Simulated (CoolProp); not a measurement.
A single-stage vapour-compression cycle with the fluid: evaporating at 245.15 K (dew point), condensing at 282.15 K (bubble point), superheat 2 K, subcooling 0 K, compressor efficiency 0.9, no pressure losses. The same conditions are run with several fluids, on thermodynamics alone (safety and materials aside).

Computed with CoolProp (reference Helmholtz-energy equation of state of each fluid (propylene: Lemmon 2013; ammonia: Gao 2020; CH2F2 (R32): Tillner-Roth 1997; CHF3 (R23): Penoncello 2003; R11: Jacobsen 1992; R1234ze(E): Thol 2016)).

```tsv
fluid	cooling COP	pressure ratio	discharge temperature (K)	refrigerating effect (kJ/kg)	volumetric capacity (kJ/m³)
propylene	5.07	3.32	300.5	?	1650
ammonia	5.07	4.52	360.0	1190	1340
CH2F2 (R32)	4.99	?	326.9	293	2390
CHF3 (R23)	?	?	309.0	125	?
R11	5.36	5.67	305.2	169	?
R1234ze(E)	?	4.43	288.9	154	593
```

Question: Fill in the missing entries.

Answer: 
- propylene, refrigerating effect (kJ/kg): 330
- CH2F2 (R32), pressure ratio: 3.62
- CHF3 (R23), cooling COP: 4.12
- CHF3 (R23), pressure ratio: 2.93
- CHF3 (R23), volumetric capacity (kJ/m³): 5670
- R11, volumetric capacity (kJ/m³): 117
- R1234ze(E), cooling COP: 5.08
